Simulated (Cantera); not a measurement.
A perfectly stirred reactor is fed with CH4 : O2 : N2 = 1 : 2.22 : 8.36 (molar parts), equivalence ratio 0.90, at 12.0 bar; it is adiabatic with a 475 K inlet, and is followed from long to short residence time, starting on the burning branch (τ in s: 0.1, 0.055, 0.03, 0.017, 0.0092, 0.0051, 0.0028, 0.0016, 0.00086, 0.00047, 0.00026, 0.00014, 7.9e-05).

Detailed kinetics in Cantera: GRI-Mech 3.0 (53 species, 325 reactions). The pressure lies above the range GRI-Mech 3.0 was tuned for (to about 10 atm).

x: mole fraction; the columns are a selection and need not sum to one.

```
τ (s)    T (K)     x CH4    x O2   x CH2O  x CH2   x H2O2    x HCN    x C2H4
-------  -----  --------  ------  -------  -----  -------  -------  --------
0.10      2270   5.35e-7  0.0181  8.75e-8    ___  3.27e-7  1.03e-7  7.42e-12
0.055     2271   9.59e-7  0.0183  1.58e-7    ___  3.31e-7  1.51e-7  2.38e-11
0.030     2271   1.73e-6  0.0186  2.86e-7    ___  3.37e-7  2.09e-7  7.70e-11
0.017     2271   2.98e-6  0.0189  4.98e-7    ___  3.44e-7  2.69e-7  2.28e-10
0.0092    2271   5.33e-6  0.0192  8.97e-7    ___  3.54e-7  3.38e-7  7.23e-10
0.0051    2268   9.21e-6  0.0195  1.56e-6    ___  3.69e-7  4.13e-7   2.11e-9
0.0028    2264   1.57e-5  0.0198  2.69e-6    ___  3.93e-7  5.07e-7   5.95e-9
0.0016    2258   2.54e-5  0.0202  4.36e-6    ___  4.27e-7  6.23e-7   1.47e-8
0.00086   2248   4.20e-5  0.0209  7.24e-6    ___  4.84e-7  7.96e-7   3.68e-8
0.00047   2233   6.73e-5  0.0217  1.16e-5    ___  5.67e-7  1.02e-6   8.39e-8
0.00026   2213  0.000106  0.0229  1.80e-5    ___  6.80e-7  1.32e-6   1.79e-7
0.00014   2185  0.000172  0.0246  2.85e-5    ___  8.40e-7  1.71e-6   3.86e-7
7.9e-5    2152  0.000277  0.0267  4.37e-5    ___  1.04e-6  2.19e-6   8.05e-7
```

Complete the blanks.


- 0.10, x CH2: 1.26e-8
- 0.055, x CH2: 2.30e-8
- 0.030, x CH2: 4.19e-8
- 0.017, x CH2: 7.35e-8
- 0.0092, x CH2: 1.34e-7
- 0.0051, x CH2: 2.37e-7
- 0.0028, x CH2: 4.15e-7
- 0.0016, x CH2: 6.90e-7
- 0.00086, x CH2: 1.18e-6
- 0.00047, x CH2: 1.95e-6
- 0.00026, x CH2: 3.09e-6
- 0.00014, x CH2: 4.89e-6
- 7.9e-5, x CH2: 7.35e-6
